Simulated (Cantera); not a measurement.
Standard-state values (1 bar) from the NASA 1993 polynomials, evaluated with Cantera. Values are per mole of reaction as written; species without (g) are pure solids or liquids, kept so even where they would boil at 1 bar.

**Question.** Between 350 and 1250 K, where is each reaction favourable under standard conditions?
- Ti + 2 TiCl₃(g) ⇌ 3 TiCl₂

**Answer.** 
- Ti + 2 TiCl₃(g) ⇌ 3 TiCl₂: ΔG° is -327 kJ at 350 K and 2 kJ at 1250 K; it changes sign between 1150 and 1250 K. ΔH° is -426 kJ and ΔS° -342 J/K at 1250 K.
